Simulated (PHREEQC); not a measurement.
HNO3 is added in steps, without added water, to 1 kg of water holding 0.0073 mol/kgw CaSO4, 0.059 mol/kgw Na2HPO4 and 0.0017 mol/kgw H4SiO4, at 15 °C. Oxygen alone is held at its pressure in air (log pO2 = -0.68). The system is closed to CO2. No solid was allowed to form.

Base run: PHREEQC, ion-association model, phreeqc.dat. Each further column changes one thing. The table gives pH.

| HNO3 added (mol) | base | temperature from 15 to 55 °C | Na2HPO4 left out | solids may form |
|---|---|---|---|---|
| 0 | 8.27 | 8.04 | 6.42 | 7.75 |
| 0.0125 | 7.35 | 7.22 | 2.04 | 7.14 |
| 0.025 | 6.92 | 6.80 | 1.72 | 6.74 |
| 0.0375 | 6.55 | 6.42 | 1.54 | 6.29 |
| 0.05 | 6.04 | 5.91 | 1.41 | … |
| 0.0625 | 3.28 | 3.44 | 1.31 | 3.28 |
| 0.075 | 2.56 | 2.71 | 1.23 | 2.56 |
| 0.0875 | 2.24 | 2.38 | … | 2.24 |
| 0.1 | 2.02 | 2.14 | 1.11 | 2.02 |
| 0.1125 | 1.84 | 1.94 | 1.06 | 1.84 |
| 0.125 | 1.69 | 1.77 | … | 1.69 |
| 0.1375 | 1.57 | 1.63 | 0.97 | 1.57 |
| 0.15 | 1.46 | … | 0.93 | 1.46 |

Some entries are withheld; supply them.


- 0.05, solids may form: 5.60
- 0.0875, Na2HPO4 left out: 1.17
- 0.125, Na2HPO4 left out: 1.01
- 0.15, temperature from 15 to 55 °C: 1.51

In at least one series the solution becomes supersaturated in solids that the run did not let form, among them Hydroxyapatite, Chalcedony. At this temperature some constants are extrapolated from 25 °C, and those without enthalpy data are left unchanged.  Solids allowed in the column 'solids may form': Anhydrite, Hydroxyapatite, Chalcedony.
